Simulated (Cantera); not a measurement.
Cantera with NASA thermochemical tables; ideal gases at 1 bar, condensed phases pure. Values are per mole of reaction as written; species without (g) are pure solids or liquids, kept so even where they would boil at 1 bar.

3 Ba + 2 NF3(g) = 3 BaF2 + N2(g), with ΔH° = -3362.1 kJ and ΔS° = -227.9 J/K at 300 K.

### Question
How far is the shortcut ΔG° ≈ ΔH°(300 K) − T·ΔS°(300 K) from the full temperature-dependent value at 1475, 1625, 1775, 1925, 2075, 2225 K?

### Answer
```tsv
T (K)	shortcut (kJ)	full (kJ)	difference (kJ)	difference in log10 K	condensed phases
1475	-3026.0	-3064.1	38.1	-1.35	Ba(l), BaF2(s)
1625	-2991.8	-3040.2	48.4	-1.56	Ba(l), BaF2(s)
1775	-2957.6	-3023.0	65.4	-1.92	Ba(l), BaF2(l)
1925	-2923.4	-3007.0	83.5	-2.27	Ba(l), BaF2(l)
2075	-2889.3	-2991.5	102.2	-2.57	Ba(l), BaF2(l)
2225	-2855.1	-2976.4	121.3	-2.85	Ba(l), BaF2(l)
```
The shortcut ignores heat capacities and the phase changes listed.
